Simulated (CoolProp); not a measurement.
The fluid at 430.64 K and 0.0365 MPa is compressed adiabatically to 0.268 MPa with isentropic efficiency 0.7. The same conditions are run with several fluids, on thermodynamics alone (safety and materials aside).

Model: reference Helmholtz-energy equation of state of each fluid (octamethylcyclotetrasiloxane (D4): Thol 2015; diethyl ether: Thol 2014; toluene: Lemmon 2006; cyclohexane: Zhou 2014), in CoolProp.

```csv
fluid,work (kJ/kg),final temperature (K),final phase,final density (kg/m³)
octamethylcyclotetrasiloxane (D4),26.8,491.8,"two-phase, vapour fraction 0.371",58.9
diethyl ether,144,499.1,gas,4.88
toluene,114,499.3,gas,6.22
cyclohexane,125,492.7,gas,5.69
```
